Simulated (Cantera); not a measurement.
Input: 1 mol CH2F2, 0.049 mol F2, 0.75 mol H2, held at 2500 °C and 1.33 mbar.

Equilibrium computed with Cantera from the NASA thermochemical tables; the gas is ideal and each condensed phase is pure. Candidate condensed phases: C, C6H6, C7H8, C8H18; 95 gas species. Equilibrium is a limit: real reactors are often held back by kinetics, nucleation or transport.

Base state: HF 0.561, H 0.356, H2 0.0306, F 0.0259, C3 0.0169, C 0.00367, CF 0.00179, C2 0.00164 (mole fractions); condensed: C(graphite).

**Question.** What changes in the equilibrium state with this change: CH2F2 replaced by CHF3?

**Answer.** 
```json
[
 {"species": "HF", "before": "0.561", "after": "0.692"},
 {"species": "F", "before": "0.0259", "after": "0.216"},
 {"species": "H", "before": "0.356", "after": "0.0528"},
 {"species": "H2", "before": "0.0306", "after": "0.000673"},
 {"species": "CF", "before": "0.00179", "after": "0.0149"},
 {"species": "C3", "before": "0.0169", "after": "0.0169"},
 {"species": "CF2", "before": "1.80e-5", "after": "0.00125"},
 {"species": "C4H2", "before": "1.18e-5", "after": "2.60e-7"},
 {"species": "C2H2 (acetylene)", "before": "0.000933", "after": "2.05e-5"},
 {"species": "C2H", "before": "0.00131", "after": "0.000194"},
 {"species": "C(graphite), mol", "before": "0.768", "after": "0.748"}
]
```

**Question.** What changes in the equilibrium state with this change: pressure from 1.33 mbar to 14.0 mbar?

**Answer.** 
```tsv
species	before	after
HF	0.561	0.661
H	0.356	0.213
H2	0.0306	0.115
C3	0.0169	0.00161
F	0.0259	0.00486
C5	0.000147	1.40e-5
C2	0.00164	0.000157
C(graphite), mol	0.768	0.954
```

**Question.** What changes in the equilibrium state with this change: temperature from 2500 °C to 1025 °C?

**Answer.** 
```json
[
 {"species": "HF", "before": "0.561", "after": "0.750"},
 {"species": "H2", "before": "0.0306", "after": "0.250"},
 {"species": "H", "before": "0.356", "after": "1.47e-5"},
 {"species": "F", "before": "0.0259", "after": "<1e-9"},
 {"species": "C3", "before": "0.0169", "after": "<1e-9"},
 {"species": "C", "before": "0.00367", "after": "<1e-9"},
 {"species": "CF", "before": "0.00179", "after": "<1e-9"},
 {"species": "C2", "before": "0.00164", "after": "<1e-9"},
 {"species": "C2H", "before": "0.00131", "after": "<1e-9"},
 {"species": "C5", "before": "0.000147", "after": "<1e-9"},
 {"species": "C(graphite), mol", "before": "0.768", "after": "1.000"}
]
```
